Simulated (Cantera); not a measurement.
An adiabatic, constant-pressure homogeneous reactor starts with 7.13 % C2H4, 19.5 % O2, 73.4 % N2, equivalence ratio 1.1, at 1498 K and 30000 Pa.

Model: GRI-Mech 3.0 (53 species, 325 reactions), integrated in Cantera. GRI-Mech 3.0 was tuned for natural gas; its chemistry of ethylene as a main component is partial and can be far from experiment.

One state of this run: T (K) = 2735; x C2H4 = <1e-12; x O2 = 0.0204; x CH2CO = <1e-12; x C2H2 = <1e-12; x CH2 = <1e-12; x NO = 0.00971. x: mole fraction; the columns are a selection and need not sum to one.

**Question.** Which value of t (s) does it belong to?
A) 1.52e-5
B) 0.000140
C) 1.00
D) 0.000423

**Answer.** C, 1.00
